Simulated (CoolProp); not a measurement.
A simple Rankine cycle with diethyl ether: condensing at 294.15 K, boiler at 0.297 MPa, turbine inlet 356.8 K, turbine efficiency 0.9, pump efficiency 0.6, no recuperator. Each further row changes one setting.

Computed with CoolProp (reference Helmholtz-energy equation of state, Thol 2014).

| case | thermal efficiency (%) | net work (kJ/kg) | heat in (kJ/kg) | turbine exit temperature (K) | volume ratio over the turbine |
|---|---|---|---|---|---|
| as stated | 10.8 | 50.9 | 470 | 322.8 | 4.66 |
| turbine inlet 376.8 K | 10.7 | 54.4 | 509 | 342.8 | 4.63 |
| condensing temperature 286.15 K | 12.5 | 61.0 | 488 | 316.3 | 6.36 |
| boiler pressure 0.208 MPa | 8.5 | 40.5 | 474 | 331.0 | 3.26 |
| turbine efficiency 0.8 | 9.6 | 45.2 | 470 | 326.0 | 4.71 |
